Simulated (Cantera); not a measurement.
Premixed flame

A freely propagating, adiabatic, planar premixed flame of 8.40 % C2H4, 22.9 % O2, 68.7 % N2, equivalence ratio 1.1, unburnt at 400 K and 473 Torr; mixture-averaged transport, grid criteria slope 0.08 and curve 0.16, no radiation.

Model: GRI-Mech 3.0 (53 species, 325 reactions), integrated in Cantera. GRI-Mech 3.0 was tuned for natural gas; its chemistry of ethylene as a main component is partial and can be far from experiment. Burning velocities carry a grid error of a few per cent, more on coarse grids.

| z (mm) | T (K) | u (m/s) | x C2H4 | x O2 | x HCO | x CH4 | x C2H | x C2H2 |
|---|---|---|---|---|---|---|---|---|
| -0.903 | 400 | 1.92 | 0.0839 | 0.229 | <1e-8 | 1.52e-8 | <1e-8 | <1e-8 |
| -0.602 | 400 | 1.93 | 0.0839 | 0.229 | <1e-8 | 3.48e-7 | <1e-8 | 2.59e-8 |
| -0.452 | 401 | 1.93 | 0.0838 | 0.229 | <1e-8 | 2.97e-6 | <1e-8 | 3.19e-7 |
| -0.301 | 412 | 1.99 | 0.0833 | 0.227 | <1e-8 | 3.53e-5 | <1e-8 | 6.09e-6 |
| -0.151 | 732 | 3.62 | 0.0713 | 0.201 | 6.38e-6 | 0.000940 | <1e-8 | 0.000441 |
| -0.0753 | 1243 | 6.30 | 0.0442 | 0.153 | 0.000124 | 0.00175 | 1.88e-7 | 0.00208 |
| 0 | 1711 | 8.88 | 0.0142 | 0.100 | 0.000234 | 0.00117 | 7.94e-6 | 0.00410 |
| 0.0753 | 1985 | 10.4 | 0.00191 | 0.0631 | 0.000132 | 0.000355 | 1.72e-5 | 0.00212 |
| 0.151 | 2083 | 11.0 | 0.000116 | 0.0437 | 3.29e-5 | 5.89e-5 | 4.84e-6 | 0.000314 |
| 0.301 | 2126 | 11.1 | 1.81e-7 | 0.0304 | 5.15e-7 | 7.13e-7 | 3.15e-8 | 1.41e-6 |
| 0.602 | 2164 | 11.3 | <1e-8 | 0.0250 | 1.31e-7 | <1e-8 | <1e-8 | <1e-8 |
| 1.20 | 2212 | 11.5 | <1e-8 | 0.0228 | 1.11e-7 | <1e-8 | <1e-8 | <1e-8 |
| 2.41 | 2279 | 11.7 | <1e-8 | 0.0209 | 8.70e-8 | <1e-8 | <1e-8 | <1e-8 |
x: mole fraction of selected species; z is measured from the peak of heat release.

laminar burning velocity: 192 cm/s
thermal thickness: 0.301 mm
peak x(HCO): 0.000237
peak x(CH4): 0.00175
peak x(C2H): 1.79e-5
peak x(C2H2): 0.00410
